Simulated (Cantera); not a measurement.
Input (Python, Cantera):

```python
import numpy as np
import cantera as ct

gas = ct.Solution("gri30.yaml")
gas.TPX = 1500, 101325, {'CO': 1, 'H2': 0.045, 'CH4': 0.33, 'O2': 0.696, 'N2': 2.62}
reactor = ct.IdealGasReactor(gas, energy="on", clone=False)
net = ct.ReactorNet([reactor])
net.rtol, net.atol = 1e-08, 1e-16
show = ['CO', 'H2', 'CH4', 'H2O2', 'CH2CO', 'CO2', 'NO2']
times = np.geomspace(2e-06, 2, 16)

steps = ct.SolutionArray(gas, extra=["t"])
rows = []
print(f"{'t/s':>10s}{'T/K':>9s}{'P/Pa':>11s}" + "".join(f"{s:>11s}" for s in show))
for t in times:
    while net.time < t:
        t_next = net.step()
        steps.append(gas.state, t=t_next)
    rows.append([np.interp(t, steps.t, y) for y in (steps.T, steps.P, *steps(*show).X.T)])
    print(f"{t:10.3e}{rows[-1][0]:9.1f}{rows[-1][1]:11.4g}" + "".join(f"{x:11.3e}" for x in rows[-1][2:]))
rate = np.gradient(steps.T, steps.t)
print("integrator steps:", len(steps.t))
if steps.T.max() > steps.T[0] + 200:
    print(f"time of steepest temperature rise: {steps.t[rate.argmax()]:.4e} s")
gas.TPX = 1500, 101325, {'CO': 1, 'H2': 0.045, 'CH4': 0.33, 'O2': 0.696, 'N2': 2.62}
gas.equilibrate("UV")
print(f"equilibrium (UV): T = {gas.T:.1f} K  " + "  ".join(f"{s} {gas[s].X[0]:.3e}" for s in show))
```

It prints:

```
       t/s      T/K       P/Pa         CO         H2        CH4       H2O2      CH2CO        CO2        NO2
 2.000e-06   1500.0  1.013e+05  2.132e-01  9.593e-03  7.035e-02  4.596e-10  1.879e-12  1.739e-07  6.426e-22
 5.024e-06   1500.0  1.013e+05  2.132e-01  9.593e-03  7.035e-02  2.226e-09  1.650e-11  5.110e-07  1.384e-20
 1.262e-05   1500.0  1.013e+05  2.132e-01  9.593e-03  7.034e-02  7.611e-09  1.315e-10  1.546e-06  2.209e-19
 3.170e-05   1500.0  1.013e+05  2.132e-01  9.593e-03  7.033e-02  1.458e-08  1.034e-09  4.863e-06  2.780e-18
 7.962e-05   1500.1  1.013e+05  2.132e-01  9.593e-03  7.029e-02  2.033e-08  9.102e-09  1.697e-05  3.608e-17
 2.000e-04   1501.3  1.014e+05  2.131e-01  9.592e-03  6.993e-02  6.367e-08  1.338e-07  9.719e-05  1.349e-15
 5.024e-04   1533.8  1.036e+05  2.128e-01  1.060e-02  6.484e-02  8.434e-07  1.679e-05  1.263e-03  4.171e-13
 1.262e-03   2928.0  2.022e+05  1.933e-01  3.161e-02  1.658e-13  1.714e-07  7.534e-15  8.410e-02  7.407e-07
 3.170e-03   2924.8   2.02e+05  1.935e-01  3.178e-02  1.696e-13  1.676e-07  7.604e-15  8.382e-02  8.802e-07
 7.962e-03   2924.8   2.02e+05  1.935e-01  3.178e-02  1.696e-13  1.676e-07  7.604e-15  8.382e-02  8.803e-07
 2.000e-02   2924.8   2.02e+05  1.935e-01  3.178e-02  1.696e-13  1.676e-07  7.604e-15  8.382e-02  8.803e-07
 5.024e-02   2924.8   2.02e+05  1.935e-01  3.178e-02  1.696e-13  1.676e-07  7.604e-15  8.382e-02  8.803e-07
 1.262e-01   2924.8   2.02e+05  1.935e-01  3.178e-02  1.696e-13  1.676e-07  7.604e-15  8.382e-02  8.803e-07
 3.170e-01   2924.8   2.02e+05  1.935e-01  3.178e-02  1.696e-13  1.676e-07  7.604e-15  8.382e-02  8.803e-07
 7.962e-01   2924.8   2.02e+05  1.935e-01  3.178e-02  1.696e-13  1.676e-07  7.604e-15  8.382e-02  8.803e-07
 2.000e+00   2924.8   2.02e+05  1.935e-01  3.178e-02  1.696e-13  1.676e-07  7.604e-15  8.382e-02  8.803e-07
integrator steps: 1820
time of steepest temperature rise: 6.8199e-04 s
equilibrium (UV): T = 2924.8 K  CO 1.935e-01  H2 3.178e-02  CH4 2.119e-13  H2O2 1.676e-07  CH2CO 8.084e-15  CO2 8.382e-02  NO2 8.803e-07
```

Model: GRI-Mech 3.0 (53 species, 325 reactions), integrated in Cantera.
